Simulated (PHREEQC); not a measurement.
PHREEQC input (ion-association model, wateq4f.dat):

```
SOLUTION 1
  temp 25
  units mol/kgw
  pH 7 charge
  S(-2) 0.0075
  N(-3) 0.0075
  Cl 0.198
  Fe(2) 0.099
  S(6) 0.023
  K 0.023
END
```

Output (species under 1e-12 mol/kgw left out):

```
Initial solution 1.

-----------------------------Solution composition------------------------------

	Elements           Molality       Moles

	Cl                1.980e-01   1.980e-01
	Fe(2)             9.900e-02   9.900e-02
	K                 2.300e-02   2.300e-02
	N(-3)             7.500e-03   7.500e-03
	S(-2)             7.500e-03   7.500e-03
	S(6)              2.300e-02   2.300e-02

----------------------------Description of solution----------------------------

                                       pH  =   2.038      Charge balance
                                       pe  =   4.000
                        Activity of water  =   0.994
                 Ionic strength (mol/kgw)  =   3.065e-01
                       Mass of water (kg)  =   1.000e+00
                 Total alkalinity (eq/kg)  =  -1.550e-02
                       Temperature (°C)  =  25.00
                  Electrical balance (eq)  =   7.737e-11
 Percent error, 100*(Cat-|An|)/(Cat+|An|)  =   0.00
                               Iterations  =  11
                                  Total H  = 1.110729e+02
                                  Total O  = 5.559822e+01

---------------------------------Redox couples---------------------------------

	Redox couple             pe  Eh (volts)

	S(-2)/S(6)           2.4666      0.1459

----------------------------Distribution of species----------------------------

                                               Log       Log       Log    mole V
   Species          Molality    Activity  Molality  Activity     Gamma  cm³/mol

   H+              1.171e-02   9.153e-03    -1.931    -2.038    -0.107      0.00
   OH-             1.617e-12   1.087e-12   -11.791   -11.964    -0.173     (0)
   H2O             5.551e+01   9.940e-01     1.744    -0.003     0.000     18.07
Cl            1.980e-01
   Cl-             1.920e-01   1.304e-01    -0.717    -0.885    -0.168     (0)
   FeCl+           6.046e-03   4.301e-03    -2.218    -2.366    -0.148     (0)
Fe(2)         9.900e-02
   Fe+2            8.289e-02   2.390e-02    -1.082    -1.622    -0.540     (0)
   FeSO4           9.252e-03   9.929e-03    -2.034    -2.003     0.031     (0)
   FeCl+           6.046e-03   4.301e-03    -2.218    -2.366    -0.148     (0)
   FeHSO4+         8.149e-04   5.974e-04    -3.089    -3.224    -0.135     (0)
   Fe(HS)2         2.007e-07   2.154e-07    -6.697    -6.667     0.031     (0)
   FeOH+           1.154e-09   8.207e-10    -8.938    -9.086    -0.148     (0)
   Fe(HS)3-        3.217e-12   2.359e-12   -11.492   -11.627    -0.135     (0)
K             2.300e-02
   K+              2.265e-02   1.539e-02    -1.645    -1.813    -0.168     (0)
   KSO4-           3.506e-04   2.526e-04    -3.455    -3.598    -0.142     (0)
N(-3)         7.500e-03
   NH4+            7.274e-03   5.333e-03    -2.138    -2.273    -0.135     (0)
   NH4SO4-         2.256e-04   1.605e-04    -3.647    -3.795    -0.148     (0)
   NH3             3.320e-10   3.320e-10    -9.479    -9.479     0.000     (0)
S(-2)         7.500e-03
   H2S             7.499e-03   8.048e-03    -2.125    -2.094     0.031     (0)
   Fe(HS)2         2.007e-07   2.154e-07    -6.697    -6.667     0.031     (0)
   HS-             1.496e-07   1.006e-07    -6.825    -6.998    -0.173     (0)
   Fe(HS)3-        3.217e-12   2.359e-12   -11.492   -11.627    -0.135     (0)
S(6)          2.300e-02
   SO4-2           9.384e-03   2.336e-03    -2.028    -2.631    -0.604     (0)
   FeSO4           9.252e-03   9.929e-03    -2.034    -2.003     0.031     (0)
   HSO4-           2.973e-03   2.079e-03    -2.527    -2.682    -0.155     (0)
   FeHSO4+         8.149e-04   5.974e-04    -3.089    -3.224    -0.135     (0)
   KSO4-           3.506e-04   2.526e-04    -3.455    -3.598    -0.142     (0)
   NH4SO4-         2.256e-04   1.605e-04    -3.647    -3.795    -0.148     (0)

------------------------------Saturation indices-------------------------------

  Phase               SI** log IAP   log K(298 K,   1 atm)

  FeS(ppt)         -2.67     -6.58   -3.92  FeS
  H2(g)           -12.08    -15.23   -3.15  H2
  H2O(g)           -1.51     -0.00    1.51  H2O
  H2S(g)           -1.10     -2.09   -1.00  H2S
  Mackinawite      -1.93     -6.58   -4.65  FeS
  Melanterite      -2.06     -4.27   -2.21  FeSO4:7H2O
  NH3(g)          -11.25     -9.48    1.77  NH3
  O2(g)           -59.04    -61.93   -2.89  O2
  Pyrite           14.94     -3.54  -18.48  FeS2
  Sulfur            5.15     -9.88  -15.03  S

**For a gas, SI = log10(fugacity). Fugacity = pressure * phi / 1 atm.
  For ideal gases, phi = 1.
```

No solid was allowed to form. Species that the database lacks are ignored. The polysulfide entries of wateq4f.dat were taken out for this run. Rows of some solids may be left out of the saturation table. The pe isn't typed and stays at its default of 4, so the indices of metals, sulfur and redox gases mean little.
